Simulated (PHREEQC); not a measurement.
1.3 g of hydrous ferric oxide (600 m²/g; 0.2 weak and 0.005 strong sites per Fe, Dzombak-Morel constants, diffuse double layer) in 1 kg of water with 0.01 mol/kgw of an inert sodium salt and 0.029 mmol/kgw CuCl2 and 0.028 mmol/kgw BaCl2, at 25 °C; the pH is set by adding NaOH or the inert anion's acid. Oxygen is held at 0.21 atm. No CO2 enters from the air. No solid was allowed to form.

All values are PHREEQC results (ion-association model, wateq4f.dat), not measurements.

Problem. Predict Ba sorbed (%), surface charge σ (C/m²), surface potential ψ (mV) at pH = 5, 6.33, 7.67, 9.

Solution. 
| pH | Ba sorbed (%) | surface charge σ (C/m²) | surface potential ψ (mV) |
|---|---|---|---|
| 5 | 0.0 | 0.116 | 152 |
| 6.33 | 0.4 | 0.037 | 95 |
| 7.67 | 43.5 | 0.006 | 26 |
| 9 | 99.3 | -0.012 | -46 |

The database's constant for dissolved Cu(OH)2 is higher than later reviews accept. The oxide is taken as insoluble; below pH 4 it would dissolve.
